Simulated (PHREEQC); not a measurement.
**Brine: an equilibrium model**

A solution holds 1.5 mol/kgw MgCl2, 1.2 mol/kgw MnCl2 and 0.144 mol/kgw LiCl, at 25 °C. Closed to the air; pH follows from the charge balance.

Model: Pitzer model, pitzer.dat, run in PHREEQC.

Give the saturation index SI = log(IAP/K) of Bischofite (MgCl2:6H2O), MgCl2_4H2O (MgCl2:4H2O), before anything precipitates. Which could form?

Bischofite -3.01; MgCl2_4H2O -5.17. All of them are undersaturated. (pH 4.93.)

In brines, pH and single-ion activities rest on the MacInnes convention.
